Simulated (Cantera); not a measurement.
Source: NASA polynomial tables (part measured, part estimated), evaluated in Cantera. Values are per mole of reaction as written; species without (g) are pure solids or liquids, kept so even where they would boil at 1 bar. NbO: taken at fixed stoichiometry.

3 NO2(g) + 4 NbO → 3 N(g) + 2 Nb2O5, with ΔH° = -804.9 kJ and ΔS° = -169.7 J/K at 300 K.

**Question.** How far is the shortcut ΔG° ≈ ΔH°(300 K) − T·ΔS°(300 K) from the full temperature-dependent value at 1850, 1950, 2050, 2150, 2250, 2350, 2450, 2550, 2650, 2750 K?

**Answer.** 
```tsv
T (K)	shortcut (kJ)	full (kJ)	difference (kJ)	difference in log10 K	condensed phases
1850	-491.0	-593.2	102.2	-2.89	NbO(s), Nb2O5(l)
1950	-474.0	-597.4	123.4	-3.31	NbO(s), Nb2O5(l)
2050	-457.0	-602.4	145.3	-3.70	NbO(s), Nb2O5(l)
2150	-440.1	-607.9	167.8	-4.08	NbO(s), Nb2O5(l)
2250	-423.1	-607.8	184.7	-4.29	NbO(l), Nb2O5(l)
2350	-406.1	-599.0	192.9	-4.29	NbO(l), Nb2O5(l)
2450	-389.2	-590.7	201.5	-4.30	NbO(l), Nb2O5(l)
2550	-372.2	-582.9	210.7	-4.32	NbO(l), Nb2O5(l)
2650	-355.2	-575.5	220.3	-4.34	NbO(l), Nb2O5(l)
2750	-338.3	-568.6	230.3	-4.37	NbO(l), Nb2O5(l)
```
The shortcut ignores heat capacities and the phase changes listed.
